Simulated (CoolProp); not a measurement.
A single-stage vapour-compression cycle with the fluid: evaporating at 293.15 K (dew point), condensing at 363.15 K (bubble point), superheat 2 K, subcooling 2 K, compressor efficiency 0.65, no pressure losses. The same conditions are run with several fluids, on thermodynamics alone (safety and materials aside).

Model: reference Helmholtz-energy equation of state of each fluid (sulfur dioxide: Gao 2016; benzene: Thol 2012; 1-butene: Lemmon 2005; vinyl chloride: Thol 2022; R1336mzz(E): Akasaka 2023; R245fa: Akasaka 2015), in CoolProp.

Rank sulfur dioxide, benzene, 1-butene, vinyl chloride, R1336mzz(E), R245fa by cooling COP, highest first.

benzene (2.24), sulfur dioxide (2.06), vinyl chloride (2.04), 1-butene (1.80), R245fa (1.77), R1336mzz(E) (1.47)

```
fluid           pressure ratio  discharge temperature (K)  refrigerating effect (kJ/kg)  volumetric capacity (kJ/m³)
--------------  --------------  -------------------------  ----------------------------  ---------------------------
sulfur dioxide            6.81                      493.9                           263                         2420
benzene                   13.6                      409.2                           315                          101
1-butene                  5.77                      378.4                           199                         1250
vinyl chloride            5.61                      420.9                           218                         2020
R1336mzz(E)               7.42                      363.1                          60.1                          696
R245fa                    8.17                      370.8                           100                          709
```

The compression ends wet for: R1336mzz(E).
